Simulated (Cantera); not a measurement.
Input: 1 mol CHF3, 0.65 mol HCl, 0.31 mol H2, held at 3475 K and 0.100 bar.

Equilibrium computed with Cantera from the NASA thermochemical tables; the gas is ideal and each condensed phase is pure. Candidate condensed phases: C, C6H6, C7H8, C8H18; 118 gas species. The tables' values for CCl are old estimates; treat these amounts as uncertain. Rates play no part.

Base state: HF 0.433, F 0.220, Cl 0.145, H 0.0796, C3 0.0498, CF 0.0350, C 0.0147, C2 0.00939 (mole fractions); condensed: gas only.

Question: What changes in the equilibrium state with this change: CHF3 replaced by CH2F2?

Answer: 
| species | before | after |
|---|---|---|
| HF | 0.433 | 0.392 |
| H | 0.0796 | 0.279 |
| Cl | 0.145 | 0.131 |
| F | 0.220 | 0.0569 |
| H2 | 0.00204 | 0.0251 |
| CF | 0.0350 | 0.00923 |
| HCl | 0.00557 | 0.0177 |
| C3 | 0.0498 | 0.0534 |
| C | 0.0147 | 0.0151 |
| CF2 | 0.00228 | 0.000155 |
| C4H2 | 4.31e-6 | 5.82e-5 |
